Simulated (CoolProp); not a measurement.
A single-stage vapour-compression cycle with R1234yf: evaporating at 217.15 K (dew point), condensing at 280.15 K (bubble point), superheat 5 K, subcooling 5 K, compressor efficiency 0.7, no pressure losses. Each further row changes one setting.

Model: reference Helmholtz-energy equation of state, Lemmon 2022, in CoolProp.

| case | cooling COP | pressure ratio | discharge temperature (K) | refrigerating effect (kJ/kg) | volumetric capacity (kJ/m³) |
|---|---|---|---|---|---|
| as stated | 1.86 | 14.9 | 311.0 | 127 | 212 |
| evaporating temperature 222.15 K | … | 11.3 | 307.5 | … | … |
| condensing temperature 275.15 K | … | 12.7 | 305.3 | 133 | 223 |
| subcooling 10 K | … | 14.9 | 311.0 | 133 | 223 |
| superheat 15 K | … | 14.9 | 322.0 | 134 | … |
| compressor efficiency 0.6 | 1.59 | 14.9 | 322.6 | 127 | 212 |

**Question.** Complete the blanks.

**Answer.** 
- evaporating temperature 222.15 K, cooling COP: 2.12
- evaporating temperature 222.15 K, refrigerating effect (kJ/kg): 130
- evaporating temperature 222.15 K, volumetric capacity (kJ/m³): 283
- condensing temperature 275.15 K, cooling COP: 2.09
- subcooling 10 K, cooling COP: 1.95
- superheat 15 K, cooling COP: 1.88
- superheat 15 K, volumetric capacity (kJ/m³): 214
